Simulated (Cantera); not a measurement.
A closed system holds: 1 mol Si, a varied amount of N2O, 620 mol N2, at 101000 Pa.

Method: chemical equilibrium by Gibbs-energy minimisation in Cantera with the NASA 1993 tables (ideal gas, pure condensed phases). Candidate condensed phases: Si, SiO2, Si2N2O, Si3N4; 16 gas species. Mutual solubility and eutectic melting of coexisting phases are not modelled. The tables hold silica as quartz up to 1696 K and as liquid above; real silica turns to tridymite and cristobalite and melts near 1996 K. Rates play no part.

Stable condensed phases, one row left out:

```
T in K \ n(N2O) in mol
         0.36 0.41 0.47 0.54 0.61  0.7  0.8 0.91    1  1.2  1.3  1.5  1.8
   2073     A    A    A    A    A    A    A    A    B    C    C    C    C
   1973     A    A    A    A    A    A    A    A    B    C    C    C    C
   1873     D    D    D    D    E    E    E    E    B    C    C    C    C
   1773     D    D    D    E    E    E    E    F    F    F    F    C    C
   1573     D    D    D    F    F    F    F    F    F    F    F    F    F
   1473     D    D    D    F    F    F    F    F    F    F    F    F    F
   1373     D    D    D    F    F    F    F    F    F    F    F    F    F
   1273     D    D    D    F    F    F    F    F    F    F    F    F    F
   1173     D    D    D    F    F    F    F    F    F    F    F    F    F
   1073     D    D    D    F    F    F    F    F    F    F    F    F    F
```

A: Si3N4; B: gas only; C: SiO2; D: Si2N2O + Si3N4; E: Si2N2O; F: SiO2 + Si2N2O.

Task: Give the row for 1673 K.

Result: 0.36: Si2N2O + Si3N4; 0.41: Si2N2O + Si3N4; 0.47: Si2N2O + Si3N4; 0.54: Si2N2O; 0.61: SiO2 + Si2N2O; 0.7: SiO2 + Si2N2O; 0.8: SiO2 + Si2N2O; 0.91: SiO2 + Si2N2O; 1: SiO2 + Si2N2O; 1.2: SiO2 + Si2N2O; 1.3: SiO2 + Si2N2O; 1.5: SiO2 + Si2N2O; 1.8: SiO2 + Si2N2O.
